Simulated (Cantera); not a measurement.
An adiabatic, constant-pressure homogeneous reactor starts with 6.54 % C2H4, 19.6 % O2, 73.9 % N2, equivalence ratio 1.0, at 1600 K and 14300 Torr.

Model: GRI-Mech 3.0 (53 species, 325 reactions), integrated in Cantera. GRI-Mech 3.0 was tuned for natural gas; its chemistry of ethylene as a main component is partial and can be far from experiment. The pressure lies above the range GRI-Mech 3.0 was tuned for (to about 10 atm). Above 3000 K some thermodynamic fits are extrapolated.

Problem. Predict: time of steepest temperature rise; temperature at 0.600 s; equilibrium temperature; x(O2) at 0.600 s; x(CH2O) at 0.600 s; x(NO) at 0.600 s.

Solution. 
| Item | Value |
|---|---|
| time of steepest temperature rise | 2.26 µs |
| temperature at 0.600 s | 3078 K |
| equilibrium temperature | 3078 K |
| x(O2) at 0.600 s | 0.0188 (gas-phase equilibrium 0.0188) |
| x(CH2O) at 0.600 s | 4.17e-9 (gas-phase equilibrium 4.17e-9) |
| x(NO) at 0.600 s | 0.0148 (gas-phase equilibrium 0.0148) |
